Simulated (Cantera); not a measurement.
Cantera with NASA thermochemical tables; ideal gases at 1 bar, condensed phases pure. Values are per mole of reaction as written; species without (g) are pure solids or liquids, kept so even where they would boil at 1 bar.

2 TiCl3 + 2 Ti2O3 ⇌ 3 TiO2 + 3 TiCl2

```tsv
T (K)	ΔH° (kJ)	ΔS° (J/K)	ΔG° (kJ)	log10 K
300	104.4	-21.8	110.9	-19.31
723	?	?	?	?
773	88.5	-52.4	129.0	-8.72
823	?	?	?	?
873	85.6	-55.9	134.4	-8.04
923	?	?	?	?
973	83.1	-58.7	140.2	-7.53
```

Problem. Some entries are withheld; supply them.

Solution. 
- 723, ΔH° (kJ): 90.0
- 723, ΔS° (J/K): -50.4
- 723, ΔG° (kJ): 126.5
- 723, log10 K: -9.14
- 823, ΔH° (kJ): 87.0
- 823, ΔS° (J/K): -54.3
- 823, ΔG° (kJ): 131.7
- 823, log10 K: -8.36
- 923, ΔH° (kJ): 84.3
- 923, ΔS° (J/K): -57.4
- 923, ΔG° (kJ): 137.3
- 923, log10 K: -7.77
